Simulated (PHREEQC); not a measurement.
A solution holds 7.3 mmol/kgw HNO3, 95 mmol/kgw AlCl3 and 1.6 mmol/kgw MgCl2, at 80 °C. Closed to the air; pH follows from the charge balance.

Equilibrium calculation in PHREEQC: ion-association model, phreeqc.dat.

### Question
Give the saturation index SI = log(IAP/K) of Al(OH)3(a) (Al(OH)3), Gibbsite (Al(OH)3), before anything precipitates. Which could form?

### Answer
Al(OH)3(a) -3.40; Gibbsite -1.14. All of them are undersaturated. (pH 2.20.)

At this temperature some constants are extrapolated from 25 °C, and those without enthalpy data are left unchanged.
